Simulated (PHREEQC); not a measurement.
0.35 g of hydrous ferric oxide (600 m²/g; 0.2 weak and 0.005 strong sites per Fe, Dzombak-Morel constants, diffuse double layer) in 1 kg of water with 0.1 mol/kgw of an inert sodium salt and 3.4e-06 mol Na2HAsO4 and 0.0024 mol CaCl2, at 25 °C; the pH is set by adding NaOH or the inert anion's acid. O2 is buffered at 0.21 atm. No CO2 enters from the air. Nothing may precipitate in this run.

Base run: PHREEQC, ion-association model, wateq4f.dat. Each further column changes one thing. The table gives Ca sorbed (%).

| pH | base | no electrostatic term (-no_edl) | background salt from 0.1 to 0.01 mol/kgw | oxide from 0.35 to 1.8 g/kgw | 0.00054 mol/kgw CuSO4 added |
|---|---|---|---|---|---|
| 4 | 0.0 | 0.0 | 0.0 | 0.0 | 0.0 |
| 5 | 0.0 | 0.2 | 0.0 | 0.0 | 0.0 |
| 5.5 | 0.0 | 0.5 | 0.0 | 0.0 | 0.0 |
| 6 | 0.0 | 0.7 | 0.0 | 0.2 | 0.0 |
| 7 | 0.5 | … | … | 2.3 | 0.0 |
| 8 | 2.5 | 3.6 | 3.1 | 12.1 | 0.0 |
| 8.5 | 6.7 | 7.6 | 7.8 | … | … |
| 9 | 11.5 | … | 12.4 | 51.5 | 0.7 |
| 10 | 15.9 | … | … | 75.6 | 9.7 |

**Question.** Fill in the missing entries.

**Answer.** 
- 7, no electrostatic term (-no_edl): 0.9
- 7, background salt from 0.1 to 0.01 mol/kgw: 0.4
- 8.5, oxide from 0.35 to 1.8 g/kgw: 30.3
- 8.5, 0.00054 mol/kgw CuSO4 added: 0.1
- 9, no electrostatic term (-no_edl): 12.0
- 10, no electrostatic term (-no_edl): 15.8
- 10, background salt from 0.1 to 0.01 mol/kgw: 16.1

The database has no arsenate complexes of Ca. In at least one series the solution becomes supersaturated in solids that the run did not let form, among them Tenorite, Brochantite, Antlerite, Atacamite. The database has no arsenate complexes of Cu, Ca. The database's constant for dissolved Cu(OH)2 is higher than later reviews accept.
